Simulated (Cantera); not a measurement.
An adiabatic, constant-pressure homogeneous reactor starts with C2H4 : O2 : N2 = 1 : 6 : 22.6 (molar parts), at 1548 K and 0.310 bar. Integrator tolerance rtol = 1e-08.

Model: GRI-Mech 3.0 (53 species, 325 reactions), integrated in Cantera. GRI-Mech 3.0 was tuned for natural gas; its chemistry of ethylene as a main component is partial and can be far from experiment.

What does this change do: pressure from 0.310 bar to 5.00 bar?


```
quantity                                                            before                                    after
---------------------------------  ---------------------------------------  ---------------------------------------
time of steepest temperature rise                                 0.107 ms                                  8.79 µs
temperature at 7.00 s                                               2472 K                                   2568 K
equilibrium temperature                                             2472 K                                   2568 K
x(C2H4) at 7.00 s                    <1e-12 (gas-phase equilibrium <1e-12)    <1e-12 (gas-phase equilibrium <1e-12)
x(O2) at 7.00 s                      0.0932 (gas-phase equilibrium 0.0932)    0.0919 (gas-phase equilibrium 0.0919)
x(CO) at 7.00 s                      0.0105 (gas-phase equilibrium 0.0105)  0.00483 (gas-phase equilibrium 0.00483)
x(CH2CO) at 7.00 s                   <1e-12 (gas-phase equilibrium <1e-12)    <1e-12 (gas-phase equilibrium <1e-12)
x(N2O) at 7.00 s                   4.28e-7 (gas-phase equilibrium 4.28e-7)  2.03e-6 (gas-phase equilibrium 2.03e-6)
```

What does this change do: initial temperature 1548 to 1473 K?


| quantity | before | after |
|---|---|---|
| time of steepest temperature rise | 0.107 ms | 0.143 ms |
| temperature at 7.00 s | 2472 K | 2434 K |
| equilibrium temperature | 2472 K | 2434 K |
| x(C2H4) at 7.00 s | <1e-12 (gas-phase equilibrium <1e-12) | <1e-12 (gas-phase equilibrium <1e-12) |
| x(O2) at 7.00 s | 0.0932 (gas-phase equilibrium 0.0932) | 0.0937 (gas-phase equilibrium 0.0937) |
| x(CO) at 7.00 s | 0.0105 (gas-phase equilibrium 0.0105) | 0.00880 (gas-phase equilibrium 0.00880) |
| x(CH2CO) at 7.00 s | <1e-12 (gas-phase equilibrium <1e-12) | <1e-12 (gas-phase equilibrium <1e-12) |
| x(N2O) at 7.00 s | 4.28e-7 (gas-phase equilibrium 4.28e-7) | 4.01e-7 (gas-phase equilibrium 4.01e-7) |
